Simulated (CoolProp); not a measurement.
CF3OCH3 (HFE-143m) along the isotherm 361.5 K: Z from the reference equation and from simpler models built on Tc = 377.9 K, pc = 3.645 MPa, ω = 0.289; each cubic takes its own stable root.

Computed with CoolProp (reference Helmholtz-energy equation of state, Akasaka 2012).

```
p (MPa)   phase  reference
-------  ------  ---------
0.8         gas     0.8984
1.6         gas     0.7786
2.4         gas     0.6163
3.2      liquid     0.1301
4        liquid     0.1577
4.8      liquid     0.1850
5.6      liquid     0.2119
6.4      liquid     0.2384
7.2      liquid     0.2646
```

Task: How far does each simpler model (van der Waals, Soave-Redlich-Kwong, Peng-Robinson) lie from the reference over these 9 states: mean and median of the absolute difference, and the worst?

Result: 
- van der Waals: mean 46.6 %, median 60.4 %, worst +78.9 % at 361.5 K and 3.2 MPa
- Soave-Redlich-Kwong: mean 18.1 %, median 23.3 %, worst +30.3 % at 361.5 K and 3.2 MPa
- Peng-Robinson: mean 8.2 %, median 10.1 %, worst +16.0 % at 361.5 K and 3.2 MPa
